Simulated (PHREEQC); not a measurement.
0.17 g of hydrous ferric oxide (600 m²/g; 0.2 weak and 0.005 strong sites per Fe, Dzombak-Morel constants, diffuse double layer) in 1 kg of water with 0.05 mol/kgw of an inert sodium salt and 1.2e-06 mol CdCl2 and 0.00097 mol ZnCl2, at 25 °C; the pH is set by adding NaOH or the inert anion's acid. O2 is buffered at 0.21 atm. No CO2 enters from the air. No solid was allowed to form.

Computed with PHREEQC (ion-association model, wateq4f.dat).

### Question
Predict Cd sorbed (%) at pH = 4.33, 5, 5.67, 10.33.

### Answer
| pH | Cd sorbed (%) |
|---|---|
| 4.33 | 0.0 |
| 5 | 0.1 |
| 5.67 | 0.3 |
| 10.33 | 96.1 |

Along this series the solution becomes supersaturated in solids that the run did not let form, among them Zincite(c), Zn5(OH)8Cl2. The oxide is taken as insoluble; below pH 4 it would dissolve.
